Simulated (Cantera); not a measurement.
**Dilute partial oxidation**

An isothermal, constant-pressure homogeneous reactor starts with C2H4 : O2 : N2 = 0.0051 : 0.013 : 1 (molar parts), at 1273 K and 1.90 bar.

Model: GRI-Mech 3.0 (53 species, 325 reactions), integrated in Cantera. GRI-Mech 3.0 was tuned for natural gas; its chemistry of ethylene as a main component is partial and can be far from experiment.

```csv
t (s),x C2H4,x O2,x N2O,x H2O2,x HCN,x C2H6
2.00e-5,0.00501,0.0128,<1e-12,<1e-12,<1e-12,<1e-12
7.19e-5,0.00501,0.0128,<1e-12,<1e-12,<1e-12,<1e-12
0.000258,0.00499,0.0128,2.55e-11,1.13e-8,<1e-12,2.29e-8
0.000928,0.000711,0.00643,1.03e-8,1.86e-7,1.23e-7,3.14e-5
0.00334,<1e-12,0.000491,8.34e-8,7.67e-8,5.06e-8,<1e-12
0.0120,<1e-12,1.59e-6,3.12e-9,1.73e-9,2.05e-8,<1e-12
0.0431,<1e-12,5.22e-8,1.08e-9,9.13e-11,1.97e-8,<1e-12
0.155,<1e-12,3.00e-9,2.78e-9,5.28e-12,1.93e-8,<1e-12
0.557,<1e-12,1.85e-10,5.54e-9,<1e-12,1.91e-8,<1e-12
2.00,<1e-12,1.33e-11,3.64e-9,<1e-12,1.90e-8,<1e-12
```
x: mole fraction; the columns are a selection and need not sum to one.

Equilibrium at this temperature and pressure: C2H4 <1e-12, O2 <1e-12, N2O <1e-12, H2O2 <1e-12, HCN 1.34e-10, C2H6 <1e-12 (gas phase only).
